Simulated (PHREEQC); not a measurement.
Part of a PHREEQC output (ion-association model, phreeqc.dat) (species under 1e-09 mol/kgw left out):

```
Initial solution 1.

-----------------------------Solution composition------------------------------

	Elements           Molality       Moles

	C(4)              1.500e-03   1.500e-03
	K                 1.500e-03   1.500e-03

----------------------------Description of solution----------------------------

                                       pH  =   8.276      Charge balance
                                       pe  =   4.000
    Specific Conductance (µS/cm,  25°C)  = 172
                        Density (g/cm³)  =   0.99714
                               Volume (L)  =   1.00302
                        Activity of water  =   1.000
                 Ionic strength (mol/kgw)  =   1.515e-03
                       Mass of water (kg)  =   1.000e+00
                 Total alkalinity (eq/kg)  =   1.500e-03
                       Total CO2 (mol/kg)  =   1.500e-03
                       Temperature (°C)  =  25.00
                  Electrical balance (eq)  =   4.559e-17
 Percent error, 100*(Cat-|An|)/(Cat+|An|)  =   0.00
                               Iterations  =   6
                                  Total H  = 1.110139e+02
                                  Total O  = 5.551070e+01

----------------------------Distribution of species----------------------------

                                               Log       Log       Log    mole V
   Species          Molality    Activity  Molality  Activity     Gamma  cm³/mol

   OH-             1.995e-06   1.910e-06    -5.700    -5.719    -0.019     -4.10
   H+              5.522e-09   5.300e-09    -8.258    -8.276    -0.018      0.00
   H2O             5.551e+01   9.999e-01     1.744    -0.000     0.000     18.07
C(4)          1.500e-03
   HCO3-           1.468e-03   1.407e-03    -2.833    -2.852    -0.019     24.69
   CO2             1.676e-05   1.677e-05    -4.776    -4.776     0.000     34.43
   CO3-2           1.477e-05   1.245e-05    -4.831    -4.905    -0.074     -5.24
K             1.500e-03
   K+              1.500e-03   1.436e-03    -2.824    -2.843    -0.019      9.02

------------------------------Saturation indices-------------------------------

  Phase               SI** log IAP   log K(298 K,   1 atm)

  CO2(g)           -3.31     -4.78   -1.47  CO2
  H2(g)           -24.60    -27.70   -3.10  H2
  H2O(g)           -1.50     -0.00    1.50  H2O
  O2(g)           -34.08    -36.98   -2.89  O2

**For a gas, SI = log10(fugacity). Fugacity = pressure * phi / 1 atm.
  For ideal gases, phi = 1.
```

Problem. What share of the C does its main species hold, and what mean charge does dissolved C carry?

Solution. HCO3- holds 98 % of the C; over all its species the charge per C is -1.00.

No solid was allowed to form. Species that the database lacks are ignored. Rows of some solids may be left out of the saturation table. The pe isn't typed and stays at its default of 4, so the indices of metals, sulfur and redox gases mean little.
